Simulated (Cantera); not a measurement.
Mixture: C₂H₄ : O₂ : N₂ = 1 : 5.77 : 14.4 (molar parts), at 3.00 bar, adiabatic and at constant volume. Ignition delay is the time to a rise of 400 K.

Model: GRI-Mech 3.0 (53 species, 325 reactions), integrated in Cantera. GRI-Mech 3.0 was tuned for natural gas; its chemistry of ethylene as a main component is partial and can be far from experiment. Where the delays flatten at high temperature, the 400 K rule measures the pace of heat release, not the induction time.

### Question
Predict: delay at 1225 K; delay at 1325 K; delay at 1425 K; delay at 1525 K; delay at 1625 K; apparent activation energy between 1575 and 1675 K.

### Answer
```json
{
 "delay at 1225 K": "0.230 ms",
 "delay at 1325 K": "41.3 µs",
 "delay at 1425 K": "18.1 µs",
 "delay at 1525 K": "10.5 µs",
 "delay at 1625 K": "6.98 µs",
 "apparent activation energy between 1575 and 1675 K": "81 kJ/mol"
}
```
